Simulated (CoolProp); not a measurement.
CF3OCH3 (HFE-143m) along the isotherm 146.85 °C: density (kg/m³) from the reference equation and from simpler models built on Tc = 104.8 °C, pc = 3645 kPa, ω = 0.289; each cubic takes its own stable root.

Model: reference Helmholtz-energy equation of state, Akasaka 2012, in CoolProp.

```csv
p (kPa),phase,reference
17.3,gas,0.4962
32.8,gas,0.9418
62.1,gas,1.787
118,gas,3.408
223,gas,6.490
423,gas,12.49
803,gas,24.40
1520,gas,49.00
2880,gas,106.2
5470,supercritical,299.2
```

Problem. How far does each simpler model (van der Waals, Redlich-Kwong, Soave-Redlich-Kwong, Peng-Robinson) lie from the reference over these 10 states: mean and median of the absolute difference, and the worst?

Solution. 
- van der Waals: mean 1.4 %, median 0.2 %, worst +11.5 % at 146.85 °C and 5470 kPa
- Redlich-Kwong: mean 0.2 %, median 0.0 %, worst +1.9 % at 146.85 °C and 5470 kPa
- Soave-Redlich-Kwong: mean 1.4 %, median 0.2 %, worst -9.7 % at 146.85 °C and 5470 kPa
- Peng-Robinson: mean 0.6 %, median 0.1 %, worst -4.4 % at 146.85 °C and 5470 kPa
